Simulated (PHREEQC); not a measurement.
A solution holds 1.8 mmol/kgw Al2(SO4)3 and 6.3 mmol/kgw Ca(NO3)2, at 25 °C. Closed to the air; pH follows from the charge balance.

Equilibrium calculation in PHREEQC: ion-association model, phreeqc.dat.

Problem. Give the saturation index SI = log(IAP/K) of Gypsum (CaSO4:2H2O), Al(OH)3(a) (Al(OH)3), Gibbsite (Al(OH)3), before anything precipitates. Which could form?

Solution. Gypsum -0.82; Al(OH)3(a) -1.91; Gibbsite +0.78. Supersaturated: Gibbsite. (pH 4.09.)
